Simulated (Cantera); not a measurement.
Feed: 1 mol Ti, 0.22 mol CH4, 31 mol N2.

These are equilibrium values from Cantera (NASA tables, ideal gas, pure condensed phases), not measurements of a reactor. Candidate condensed phases: C, C6H6, C7H8, C8H18, Ti, TiC, TiN; 93 gas species. Mutual solubility and eutectic melting of coexisting phases are not modelled. TiN, TiC: taken at fixed stoichiometry. Condensed phases not in the tables: solid solutions among these carbides, nitrides and lower oxides. The numbers say what is thermodynamically allowed, not how fast it happens.

Stable condensed phases, one row left out:

```
T in K \ P in Pa
             10     28     77    220    600   1700   4600  13000  36000 100000
   2050       A      A      A      A      A      A      A      A      A      A
   1975       A      A      A      A      A      A      A      A      A      A
   1900       A      A      A      A      A      A      A      A      A      A
   1750       A      A      A      A      A      A      A      A      B      B
   1675       A      A      A      A      A      A      A      B      B      B
   1600       A      A      A      A      A      A      B      B      B      B
   1525       A      A      A      A      A      B      B      B      B      B
   1450       A      A      A      A      B      B      B      B      B      B
   1375       A      A      A      B      B      B      B      B      B      B
   1300       A      B      B      B      B      B      B      B      B      B
   1225       B      B      B      B      B      B      B      B      B      B
   1150       B      B      B      B      B      B      B      B      B      B
   1075       B      B      B      B      B      B      B      B      B      B
```

A: TiC + TiN; B: C + TiN.

Problem. Give the row for 1825 K.

Solution. 10: TiC + TiN; 28: TiC + TiN; 77: TiC + TiN; 220: TiC + TiN; 600: TiC + TiN; 1700: TiC + TiN; 4600: TiC + TiN; 13000: TiC + TiN; 36000: TiC + TiN; 100000: C + TiN.
